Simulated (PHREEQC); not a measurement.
K2CO3 is added in steps, without added water, to 1 kg of water holding 0.0011 mol/kgw Li2SO4 and 0.00036 mol/kgw CdI2, at 22 °C. O2 is buffered at 0.21 atm. No CO2 enters from the air. Only these solids could form: Cd(OH)2, Otavite.

Base run: PHREEQC, ion-association model, wateq4f.dat. Each further column changes one thing. The table gives pH.

```tsv
K2CO3 added (mol)	base	CdI2 left out	diluted 2-fold with water	temperature from 22 to 65 °C	no solid may form
0	6.84	7.06	6.90	6.26	6.84
0.000495	10.01	10.39	10.28	8.98	10.03
0.001155	10.51	10.61	10.57	9.63	10.31
0.00165	10.63	10.69	10.67	9.79	10.44
0.002145	10.71	10.75	10.74	9.88	10.53
0.002805	10.78	10.81	10.80	9.97	10.63
0.0033	10.82	10.85	10.84	10.02	10.68
0.003795	10.85	10.87	10.87	10.06	10.73
0.004455	10.89	10.91	10.90	10.10	10.78
0.00495	10.91	10.93	10.92	10.13	10.81
0.005445	10.93	10.95	10.94	10.15	10.84
0.006105	10.96	10.97	10.97	10.18	10.87
0.0066	10.97	10.98	10.98	10.20	10.89
```

The database's cadmium carbonate complexes are estimates of doubtful size.  At this temperature some constants are extrapolated from 25 °C, and those without enthalpy data are left unchanged. In at least one series the solution becomes supersaturated in solids that the run did not let form, among them Cd(OH)2, Otavite.
